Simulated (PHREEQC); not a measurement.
NaOH is added in steps, without added water, to 1 kg of water holding 0.22 mmol/kgw PbCl2 and 26 mmol/kgw HF, at 20 °C. Oxygen is held at 0.21 atm. No CO2 enters from the air. Only these solids could form: PbF2, Matlockite, Litharge, Cotunnite, Laurionite, Halite.

Base run: PHREEQC, ion-association model, wateq4f.dat. Each further column changes one thing. The table gives Pb+2 (mol/kgw).

```csv
NaOH added (mol),base,diluted 10-fold with water,HF from 0.026 to 0.013 mol/kgw,temperature from 20 to 70 °C,no solid may form
0,0.000206,2.16e-5,0.000209,0.000206,0.000206
0.003875,0.000195,3.41e-11,0.000203,0.000201,0.000201
0.006781,0.000166,6.92e-13,0.000174,0.000196,0.000196
0.01066,0.000138,6.73e-14,0.000140,0.000189,0.000190
0.01356,0.000123,…,5.12e-8,0.000184,0.000184
0.01744,0.000108,0,1.29e-11,0.000177,0.000177
0.02034,9.96e-5,0,1.66e-12,0.000172,0.000172
0.02422,9.02e-5,0,3.05e-13,0.000150,…
0.02712,2.84e-9,0,1.23e-13,1.99e-8,…
0.031,9.30e-12,0,4.75e-14,4.76e-10,9.30e-12
```

Problem. Some entries are withheld; supply them.

Solution. 
- 0.01356, diluted 10-fold with water: 2.20e-14
- 0.02422, no solid may form: 0.000164
- 0.02712, no solid may form: 5.08e-9

wateq4f.dat counts part of the HF as a dimer, H2F2, which phreeqc.dat doesn't know; its constant is uncertain.  Away from 25 °C the constants follow the database's enthalpies or fits; those with neither stay at their 25 °C values. In at least one series the solution becomes supersaturated in solids that the run did not let form, among them Matlockite, Litharge.
